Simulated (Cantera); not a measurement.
Cantera run:

```python
import numpy as np
import cantera as ct

gas_names = """
    C CN CO CO2 C2 CCN CNC C2N2 C2O C3 C3O2 C4 C4N2 C5 N NCO NO NO2 NO3 N2 N2O O O2 O3 Si SiC SiC2 SiN
    SiO SiO2 Si2 Si2C Si2N Si3
""".split()
cond_names = """
    C(gr) Si(cr) Si(L) SiC(b) SiO2(Lqz) SiO2(hqz) SiO2(L) Si2N2O(s) Si3N4(a)
""".split()


# ... load() reads the species with a 1 bar reference pressure and builds the phases ...
atoms = {
    'SiC': {'Si': 1, 'C': 1},
    'CO2': {'C': 1, 'O': 2},
    'N2': {'N': 2},
}
top_T = {'C(gr)': 4500, 'SiC(b)': 3050, 'Si2N2O(s)': 2100, 'Si3N4(a)': 2400}  # K; cautious upper limits of use, not melting points


# ... equilibrate(T, P, feed) seeds the gas with the atoms and calls Mixture.equilibrate('TP', solver="vcs", rtol=1e-11, max_steps=5000) ...
results = []
feed = {'SiC': 1, 'CO2': 0.2, 'N2': 2}  # mol
T = 1800  # K
P = 133.322  # Pa
mix = equilibrate(T, P, feed)
results.append((T, P, feed, dict(zip(mix.species_names, mix.species_moles))))
print(gas.report(threshold=0.001))
for i in range(1, mix.n_phases):
    print(f"{mix.phase(i).name:16s} {mix.phase_moles(i):12.5e} mol")
```

Result:

```
       temperature   1800 K
          pressure   133.32 Pa
           density   0.00025549 kg/m^3
  mean mol. weight   28.68 kg/kmol
   phase of matter   gas

                          1 kg             1 kmol
                     ---------------   ---------------
          enthalpy        1.0934e+06        3.1357e+07  J
   internal energy        5.7152e+05        1.6391e+07  J
           entropy             10798        3.0969e+05  J/K
    Gibbs function       -1.8344e+07       -5.2609e+08  J
 heat capacity c_p            1244.5             35690  J/K
 heat capacity c_v            954.55             27376  J/K

                      mass frac. Y      mole frac. X     chem. pot. / RT
                     ---------------   ---------------   ---------------
                CO           0.12225           0.12517           -43.433
                N2           0.81362           0.83295           -33.394
               SiO          0.063665          0.041418           -45.797
     [  +31 minor]        0.00046048         0.0004567

C(gr)             0.00000e+00 mol
Si(L)             0.00000e+00 mol
SiC(b)            8.99437e-01 mol
SiO2(L)           0.00000e+00 mol
Si2N2O(s)         0.00000e+00 mol
Si3N4(a)          0.00000e+00 mol
```

These are equilibrium values from Cantera (NASA tables, ideal gas, pure condensed phases), not measurements of a reactor.
